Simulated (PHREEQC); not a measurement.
A made-up water analysis in mg/kgw, 25 °C, pH 7.11, pe 1.5: Na 100; K 80.5; Ca 72.3; Mg 129; Cl 69; S(6) as SO4 525; Alkalinity as HCO3 497; Sr 10.5; Ba 2.75; Li 0.0199.

Valence states are taken as typed.

The numbers come from PHREEQC with the ion-association model, phreeqc.dat.

Precipitation was switched off in this run.

**Question.** Estimate the ionic strength.

**Answer.** ionic strength 0.0272 mol/kgw.

**Question.** In which forms is K present?

**Answer.** K+ 99 %, KSO4- 1.5 % of the K.

Saturation is exceeded, for instance for Barite; the values hold only as long as no solid forms.
